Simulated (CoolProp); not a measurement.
The fluid at 298.15 K and 0.731 MPa (liquid) is heated at constant pressure to 364.7 K. The same conditions are run with several fluids, on thermodynamics alone (safety and materials aside).

Computed with CoolProp (reference Helmholtz-energy equation of state of each fluid (sulfur dioxide: Gao 2016; R21: Platzer 1990; R1336mzz(E): Akasaka 2023; isopentane: Lemmon 2006; n-undecane: Aleksandrov 2011)). The equations of Platzer and Polt are older, rougher fits.

Question: Rank sulfur dioxide, R21, R1336mzz(E), isopentane, n-undecane by heat (kJ/kg), highest first.

Answer: sulfur dioxide (399), R21 (265), R1336mzz(E) (195), isopentane (164), n-undecane (155)

| fluid | final phase | final density (kg/m³) |
|---|---|---|
| sulfur dioxide | gas | 16.4 |
| R21 | gas | 27.9 |
| R1336mzz(E) | gas | 46.7 |
| isopentane | liquid | 540 |
| n-undecane | liquid | 686 |
